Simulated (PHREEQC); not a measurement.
Model water analysis in mmol/kgw, 25 °C, pH 2.92, pe 9:

| constituent | mmol/kgw |
|---|---|
| Na | 6.98 |
| K | 2.41 |
| Ca | 1.33 |
| Mg | 0.0811 |
| Cl | 4.72 |
| S(6) | 4.99 |
| Zn | 0.00164 |
| Sr | 0.317 |

Valence states are taken as typed.

Model: ion-association model, phreeqc.dat, run in PHREEQC.

| quantity | before | after |
|---|---|---|
| ionic strength (mol/kgw) | 0.0190 | 0.0193 |
| SO4-2 (mol/kgw) | 0.00417 | 0.00432 |
| Ca+2 (mol/kgw) | 0.00105 | 0.00108 |
| HSO4- (mol/kgw) | 0.000329 | 0.000231 |
| CaSO4 (mol/kgw) | 0.000273 | 0.000251 |
| Sr+2 (mol/kgw) | 0.000247 | 0.000257 |
| SI of Celestite (SrSO4) | +0.22 | +0.16 |
| SI of Gypsum (CaSO4:2H2O) | -1.23 | -1.18 |

Question: What was changed between the two runs?
A) S(6) from 4.99 to 9.98 mmol/kgw
B) temperature from 25 to 5 °C at the same typed pH
C) K from 2.41 to 4.82 mmol/kgw

Answer: B, temperature from 25 to 5 °C at the same typed pH

This is a speciation only: nothing precipitates in the calculation. Some of these states are supersaturated (in Celestite, for instance). At this temperature some constants are extrapolated from 25 °C, and those without enthalpy data are left unchanged.
